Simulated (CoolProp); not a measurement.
A single-stage vapour-compression cycle with the fluid: evaporating at 269.15 K (dew point), condensing at 295.15 K (bubble point), superheat 2 K, subcooling 5 K, compressor efficiency 0.8, no pressure losses. The same conditions are run with several fluids, on thermodynamics alone (safety and materials aside).

Model: reference Helmholtz-energy equation of state of each fluid (hydrogen chloride: Thol 2018; R245fa: Akasaka 2015; R1234ze(E): Thol 2016; fluoroethane (R161): Wu 2012; R115: Lemmon 2016; vinyl chloride: Thol 2022), in CoolProp.

```csv
fluid,cooling COP,pressure ratio,discharge temperature (K),refrigerating effect (kJ/kg),volumetric capacity (kJ/m³)
hydrogen chloride,6.71,1.90,330.0,280,13700
R245fa,7.79,3.00,301.2,182,489
R1234ze(E),7.63,2.44,300.7,160,1610
fluoroethane (R161),7.61,2.23,315.0,341,3040
R115,7.28,2.15,296.1,89.9,2680
vinyl chloride,7.78,2.41,322.1,317,1370
```
